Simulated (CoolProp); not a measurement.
The fluid at 298.15 K and 10.1 MPa is throttled through a valve to 3.11 MPa with no heat exchange. The same conditions are run with several fluids, on thermodynamics alone (safety and materials aside).

Values from CoolProp's reference Helmholtz-energy equation of state of each fluid (chlorine: Thol 2021; R365MFC: Lemmon 2016; 1-butene: Lemmon 2005; R410A: Lemmon 2003; decamethyltetrasiloxane (MD2M): Thol 2017). Blends and air are pseudo-pure fits.

Problem. Rank chlorine, R365MFC, 1-butene, R410A, decamethyltetrasiloxane (MD2M) by temperature change (K), highest first.

Solution. decamethyltetrasiloxane (MD2M) (+3.2), 1-butene (+2.2), R365MFC (+2.1), chlorine (+1.9), R410A (-0.7)

```tsv
fluid	final density (kg/m³)
chlorine	1390
R365MFC	1260
1-butene	591
R410A	1080
decamethyltetrasiloxane (MD2M)	850
```
